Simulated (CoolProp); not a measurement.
A single-stage vapour-compression cycle with 1-butene: evaporating at 287.15 K (dew point), condensing at 314.15 K (bubble point), superheat 8 K, subcooling 0 K, compressor efficiency 0.85, no pressure losses. Each further row changes one setting.

The numbers come from the reference Helmholtz-energy equation of state, Lemmon 2005 in CoolProp. It is a short technical equation, of lower accuracy than the large ones.

```json
[
 {"case": "as stated", "cooling COP": "8.10", "pressure ratio": "2.24", "discharge temperature (K)": "325.3", "refrigerating effect (kJ/kg)": "322", "volumetric capacity (kJ/m³)": "1650"},
 {"case": "evaporating temperature 292.15 K", "cooling COP": "___", "pressure ratio": "___", "discharge temperature (K)": "324.4", "refrigerating effect (kJ/kg)": "328", "volumetric capacity (kJ/m³)": "1960"},
 {"case": "condensing temperature 309.15 K", "cooling COP": "10.2", "pressure ratio": "1.95", "discharge temperature (K)": "___", "refrigerating effect (kJ/kg)": "334", "volumetric capacity (kJ/m³)": "1710"},
 {"case": "subcooling 5 K", "cooling COP": "8.40", "pressure ratio": "2.24", "discharge temperature (K)": "325.3", "refrigerating effect (kJ/kg)": "334", "volumetric capacity (kJ/m³)": "1710"},
 {"case": "superheat 18 K", "cooling COP": "8.16", "pressure ratio": "2.24", "discharge temperature (K)": "335.3", "refrigerating effect (kJ/kg)": "338", "volumetric capacity (kJ/m³)": "1660"},
 {"case": "compressor efficiency 0.75", "cooling COP": "7.15", "pressure ratio": "2.24", "discharge temperature (K)": "328.3", "refrigerating effect (kJ/kg)": "322", "volumetric capacity (kJ/m³)": "1650"}
]
```

### Question
Some entries are withheld; supply them.

### Answer

- evaporating temperature 292.15 K, cooling COP: 10.3
- evaporating temperature 292.15 K, pressure ratio: 1.91
- condensing temperature 309.15 K, discharge temperature (K): 320.0
